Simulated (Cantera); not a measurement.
Feed: 1 mol CHF3, 0.14 mol HCl, 0.12 mol H2, equilibrated at 2500 K and 1.50 Pa.

These are equilibrium values from Cantera (NASA tables, ideal gas, pure condensed phases), not measurements of a reactor. Candidate condensed phases: C, C6H6, C7H8, C8H18; 118 gas species. Equilibrium is a limit: real reactors are often held back by kinetics, nucleation or transport.

Base state: F 0.503, HF 0.334, H 0.0585, Cl 0.0398, C3 0.0331, CF 0.0164, C 0.0111, C2 0.00305 (mole fractions); condensed: C(graphite).

### Question
What changes in the equilibrium state with this change: temperature from 2500 K to 1200 K?

### Answer
```json
[
 {"species": "HF", "before": "0.334", "after": "0.714"},
 {"species": "CF4", "before": "<1e-9", "after": "0.215"},
 {"species": "Cl", "before": "0.0398", "after": "0.0594"},
 {"species": "F", "before": "0.503", "after": "9.81e-6"},
 {"species": "H", "before": "0.0585", "after": "<1e-9"},
 {"species": "C3", "before": "0.0331", "after": "<1e-9"},
 {"species": "CF", "before": "0.0164", "after": "<1e-9"},
 {"species": "C", "before": "0.0111", "after": "<1e-9"},
 {"species": "C2", "before": "0.00305", "after": "<1e-9"},
 {"species": "Cl2", "before": "2.03e-9", "after": "0.00237"},
 {"species": "CClF3", "before": "<1e-9", "after": "0.000151"},
 {"species": "C5", "before": "9.86e-5", "after": "<1e-9"},
 {"species": "H2", "before": "8.13e-5", "after": "<1e-9"},
 {"species": "C(graphite), mol", "before": "0.529", "after": "0.591"}
]
```
Gases not in the tables: C2F6 and larger saturated fluorocarbons.
